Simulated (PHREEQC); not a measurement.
Part of a PHREEQC output (ion-association model, phreeqc.dat) (species under 1e-09 mol/kgw left out):

```
Initial solution 1.

-----------------------------Solution composition------------------------------

	Elements           Molality       Moles

	K                 3.300e-03   3.300e-03
	P                 1.100e-03   1.100e-03

----------------------------Description of solution----------------------------

                                       pH  =  11.494      Charge balance
                                       pe  =   4.000
    Specific Conductance (µS/cm,  10°C)  = 355
                        Density (g/cm³)  =   0.99995
                               Volume (L)  =   1.00030
                        Activity of water  =   1.000
                 Ionic strength (mol/kgw)  =   4.671e-03
                       Mass of water (kg)  =   1.000e+00
                 Total alkalinity (eq/kg)  =   2.200e-03
                       Temperature (°C)  =   9.70
                  Electrical balance (eq)  =  -1.232e-12
 Percent error, 100*(Cat-|An|)/(Cat+|An|)  =  -0.00
                               Iterations  =  10
                                  Total H  = 1.110144e+02
                                  Total O  = 5.551158e+01

----------------------------Distribution of species----------------------------

                                               Log       Log       Log    mole V
   Species          Molality    Activity  Molality  Activity     Gamma  cm³/mol

   OH-             9.599e-04   8.927e-04    -3.018    -3.049    -0.032     -5.01
   H2O             5.551e+01   9.999e-01     1.744    -0.000     0.000     18.02
K             3.300e-03
   K+              3.295e-03   3.065e-03    -2.482    -2.514    -0.031      8.41
   KHPO4-          4.618e-06   4.306e-06    -5.336    -5.366    -0.030     39.47
P             1.100e-03
   HPO4-2          9.552e-04   7.206e-04    -3.020    -3.142    -0.122      7.13
   PO4-3           1.401e-04   7.336e-05    -3.853    -4.135    -0.281    -21.78
   KHPO4-          4.618e-06   4.306e-06    -5.336    -5.366    -0.030     39.47
   H2PO4-          4.371e-08   4.076e-08    -7.359    -7.390    -0.030     33.56

------------------------------Saturation indices-------------------------------

  Phase               SI** log IAP   log K(282 K,   1 atm)

  H2(g)           -31.01    -34.07   -3.05  H2
  H2O(g)           -1.92     -0.00    1.92  H2O
  O2(g)           -26.69    -29.45   -2.76  O2

**For a gas, SI = log10(fugacity). Fugacity = pressure * phi / 1 atm.
  For ideal gases, phi = 1.
```

**Question.** What share of the P does its main species hold, and what mean charge does dissolved P carry?

**Answer.** HPO4-2 holds 87 % of the P; over all its species the charge per P is -2.12.

No solid was allowed to form. Constants without temperature data keep their 25 °C values here. Rows of some solids may be left out of the saturation table. The pe isn't typed and stays at its default of 4, so the indices of metals, sulfur and redox gases mean little. Solids whose constants lack an enthalpy keep their 25 °C log K in the table.
